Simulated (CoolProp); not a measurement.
The fluid at 298.15 K and 1.92 MPa is throttled through a valve to 1.28 MPa with no heat exchange. The same conditions are run with several fluids, on thermodynamics alone (safety and materials aside).

Values from CoolProp's reference Helmholtz-energy equation of state of each fluid (CHF3 (R23): Penoncello 2003; CF4 (R14): Platzer 1990; hydrogen chloride: Thol 2018; R13: Platzer 1990; fluorine: de Reuck 1990). The equations of Platzer and Polt are older, rougher fits.

```json
[
 {"fluid": "CHF3 (R23)", "temperature change (K)": "-8.8", "final density (kg/m³)": "42.2"},
 {"fluid": "CF4 (R14)", "temperature change (K)": "-3.6", "final density (kg/m³)": "48.4"},
 {"fluid": "hydrogen chloride", "temperature change (K)": "-10.1", "final density (kg/m³)": "21.4"},
 {"fluid": "R13", "temperature change (K)": "-8.7", "final density (kg/m³)": "64.8"},
 {"fluid": "fluorine", "temperature change (K)": "-1.2", "final density (kg/m³)": "19.8"}
]
```
